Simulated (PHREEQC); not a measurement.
Dissolve 0.032 mol H2SO4, 0.14 mol Al2(SO4)3 and 0.00016 mol NiSO4 per kg of water at 25 °C. Closed to the air; pH follows from the charge balance.

Computed with PHREEQC (ion-association model, wateq4f.dat).

Question: Give the saturation index SI = log(IAP/K) of Gibbsite (Al(OH)3), Boehmite (AlOOH), Morenosite (NiSO4:7H2O), before anything precipitates. Which could form?

Answer: Gibbsite -5.51; Boehmite -5.98; Morenosite -4.06. All of them are undersaturated. (pH 1.75.)
